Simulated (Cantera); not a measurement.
Input: 1 mol C, 1.4 mol CO2, 64 mol H2, held at 86.0 bar.

Method: chemical equilibrium by Gibbs-energy minimisation in Cantera with the NASA 1993 tables (ideal gas, pure condensed phases). Candidate condensed phases: C, C6H6, C7H8, C8H18, H2O; 110 gas species. The ideal-gas law is rough above about 30 bar. Equilibrium is a limit: real reactors are often held back by kinetics, nucleation or transport. All values below are at 600 K.

Base state: H2 0.916, H2O 0.0455, CH4 0.0390 (mole fractions); condensed: gas only.

Task: What changes in the equilibrium state with this change: C replaced by acetone?

Result: 
```csv
species,before,after
H2,0.916,0.869
CH4,0.0390,0.0703
H2O,0.0455,0.0607
```
The feed counts by its element totals alone.
